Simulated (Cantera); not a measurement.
An adiabatic, constant-pressure homogeneous reactor starts with C₂H₄ : O₂ : N₂ = 1 : 6 : 22.6 (molar parts), equivalence ratio 0.50, at 1675 K and 0.310 bar.

Cantera simulation using GRI-Mech 3.0 (53 species, 325 reactions); the numbers are that mechanism's predictions, not measurements. GRI-Mech 3.0 was tuned for natural gas; its chemistry of ethylene as a main component is partial and can be far from experiment.

x: mole fraction; the columns are a selection and need not sum to one.

```tsv
t (s)	T (K)	x C₂H₄	x O₂	x CO	x CH₂CO	x N₂O
3.00e-6	1675	0.0338	0.203	1.55e-8	(withheld)	<1e-12
1.30e-5	1675	0.0337	0.203	6.88e-7	(withheld)	4.90e-12
5.63e-5	1723	0.0237	0.190	0.00639	(withheld)	7.73e-9
0.000244	2240	<1e-12	0.0980	0.0251	<1e-12	1.07e-7
0.00106	2375	<1e-12	0.0987	0.0212	<1e-12	1.62e-7
0.00458	2533	<1e-12	0.0982	0.0148	<1e-12	3.67e-7
0.0199	2537	<1e-12	0.0944	0.0139	<1e-12	4.35e-7
0.0860	2533	<1e-12	0.0924	0.0137	<1e-12	4.71e-7
0.373	2533	<1e-12	0.0924	0.0137	<1e-12	4.72e-7
1.62	2533	<1e-12	0.0924	0.0137	<1e-12	4.72e-7
7.00	2533	<1e-12	0.0924	0.0137	<1e-12	4.72e-7
```

Question: What belongs in the gaps?

Answer: 
- 3.00e-6, x CH₂CO: 1.67e-8
- 1.30e-5, x CH₂CO: 6.45e-7
- 5.63e-5, x CH₂CO: 0.00328
